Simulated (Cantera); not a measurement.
(CH3)2SiCl2 + HCl + H2 + C2H2 (silicon carbide growth)

A closed system holds: 1 mol (CH3)2SiCl2, 1 mol HCl, a varied amount of H2, 1.5 mol C2H2, held at 0.0133 bar.

Method: chemical equilibrium by Gibbs-energy minimisation in Cantera with the NASA 1993 tables (ideal gas, pure condensed phases). Candidate condensed phases: C, C6H6, C7H8, C8H18, Si, SiC; 109 gas species. The feed counts by its element totals alone. The tables' values for SiCl3 are old estimates. Equilibrium is a limit: real reactors are often held back by kinetics, nucleation or transport.

Stable condensed phases:

```
T in °C \ n(H2) in mol
          88 180 270 370 460 550 650 740 830
   2302    A   B   B   B   B   B   B   B   B
   2202    A   A   B   B   B   B   B   B   B
   2102    A   A   A   A   B   B   B   B   B
   2002    A   A   A   A   A   A   B   B   B
   1902    C   C   C   A   A   A   A   A   A
   1802    C   C   C   C   C   C   C   C   C
   1702    C   C   C   C   C   C   C   C   C
   1602    C   C   C   C   C   C   C   C   C
   1502    C   C   C   C   C   C   C   C   C
```

A: C; B: gas only; C: C + SiC.
